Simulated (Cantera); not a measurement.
Cantera run, input and output.

```python
import numpy as np
import cantera as ct

gas = ct.Solution("gri30.yaml")


def delay(T, t_max=10):
    gas.TPX = T, 690000, {'CH4': 1, 'O2': 3.85, 'N2': 9.62}
    reactor = ct.IdealGasReactor(gas, clone=False)
    net = ct.ReactorNet([reactor])
    net.rtol, net.atol = 1e-8, 1e-16
    while net.time < t_max:
        t_old, T_old = net.time, reactor.T
        net.step()
        if reactor.T > T + 400:  # ignition: a rise of 400 K
            return t_old + (T + 400 - T_old) / (reactor.T - T_old) * (net.time - t_old)
    return np.nan


taus = []
for T in [1175, 1250, 1325, 1400, 1475]:
    taus.append(delay(T))
    print(f"T0 = {T:6g} K   tau = {taus[-1]:.4e} s")

# d ln(tau) / d ln(k), from doubling and halving each rate constant
T, sens = 1250, []
for i in range(gas.n_reactions):
    gas.set_multiplier(2.0, i)
    up = delay(T)
    gas.set_multiplier(0.5, i)
    down = delay(T)
    gas.set_multiplier(1.0, i)
    sens.append((np.log(up / down) / np.log(4.0), gas.reaction(i).equation))
sens.sort(key=lambda x: -abs(x[0]))
print(f"sensitivities at {T} K")
for s, eq in sens[:10]:
    print(f"{s:8.3f}  {eq}")
```

It prints:

```
T0 =   1175 K   tau = 5.0210e-03 s
T0 =   1250 K   tau = 1.9365e-03 s
T0 =   1325 K   tau = 8.0813e-04 s
T0 =   1400 K   tau = 3.6241e-04 s
T0 =   1475 K   tau = 1.7410e-04 s
sensitivities at 1250 K
   0.549  2 CH3 (+M) <=> C2H6 (+M)
  -0.409  CH3 + HO2 <=> CH3O + OH
  -0.397  CH3 + O2 <=> CH3O + O
  -0.289  CH3 + O2 <=> CH2O + OH
  -0.283  CH2O + O2 <=> HCO + HO2
   0.205  CH4 + H <=> CH3 + H2
  -0.178  H + O2 <=> O + OH
   0.138  CH4 + OH <=> CH3 + H2O
  -0.127  CH2O + CH3 <=> CH4 + HCO
   0.120  2 HO2 <=> H2O2 + O2
```

Detailed kinetics in Cantera: GRI-Mech 3.0 (53 species, 325 reactions).
